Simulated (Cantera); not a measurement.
Reactions in the system Cl-O-Ti

Standard-state values (1 bar) from the NASA 1993 polynomials, evaluated with Cantera. Values are per mole of reaction as written; species without (g) are pure solids or liquids, kept so even where they would boil at 1 bar. TiO: taken at fixed stoichiometry.

2 TiCl₂ + 5 Ti₄O₇ = TiCl₄ + 7 Ti₃O₅

```json
[
 {"T (K)": "425", "ΔH° (kJ)": "44.2", "ΔS° (J/K)": "14.0", "ΔG° (kJ)": "38.3", "log10 K": "-4.70"},
 {"T (K)": "450", "ΔH° (kJ)": "46.1", "ΔS° (J/K)": "18.4", "ΔG° (kJ)": "37.9", "log10 K": "-4.40"},
 {"T (K)": "475", "ΔH° (kJ)": "139.2", "ΔS° (J/K)": "225.1", "ΔG° (kJ)": "32.2", "log10 K": "-3.55"},
 {"T (K)": "500", "ΔH° (kJ)": "139.0", "ΔS° (J/K)": "224.8", "ΔG° (kJ)": "26.6", "log10 K": "-2.78"},
 {"T (K)": "525", "ΔH° (kJ)": "138.6", "ΔS° (J/K)": "224.0", "ΔG° (kJ)": "21.0", "log10 K": "-2.09"},
 {"T (K)": "550", "ΔH° (kJ)": "138.0", "ΔS° (J/K)": "222.8", "ΔG° (kJ)": "15.4", "log10 K": "-1.46"}
]
```

4 Cl₂(g) + 2 TiO = 2 TiCl₄(g) + O₂(g)

| T (K) | ΔH° (kJ) | ΔS° (J/K) | ΔG° (kJ) | log10 K |
|---|---|---|---|---|
| 425 | -440.8 | -46.3 | -421.1 | 51.76 |
| 450 | -440.8 | -46.4 | -420.0 | 48.75 |
| 475 | -440.9 | -46.5 | -418.8 | 46.05 |
| 500 | -441.0 | -46.7 | -417.6 | 43.63 |
| 525 | -441.1 | -46.9 | -416.5 | 41.44 |
| 550 | -441.2 | -47.1 | -415.3 | 39.44 |

2 Cl(g) + TiO = TiOCl₂(g)

| T (K) | ΔH° (kJ) | ΔS° (J/K) | ΔG° (kJ) | log10 K |
|---|---|---|---|---|
| 425 | -247.2 | -48.8 | -226.4 | 27.83 |
| 450 | -247.5 | -49.6 | -225.2 | 26.14 |
| 475 | -247.9 | -50.5 | -223.9 | 24.63 |
| 500 | -248.3 | -51.3 | -222.7 | 23.26 |
| 525 | -248.7 | -52.0 | -221.4 | 22.03 |
| 550 | -249.1 | -52.8 | -220.1 | 20.90 |

2 Ti₃O₅ + 3 Cl(g) = 5 TiO₂ + TiCl₃

```tsv
T (K)	ΔH° (kJ)	ΔS° (J/K)	ΔG° (kJ)	log10 K
425	-892.9	-367.8	-736.5	90.52
450	-893.4	-369.1	-727.3	84.42
475	-920.0	-428.2	-716.6	78.80
500	-920.0	-428.2	-705.9	73.75
525	-920.0	-428.2	-695.2	69.17
550	-919.9	-428.0	-684.5	65.01
```
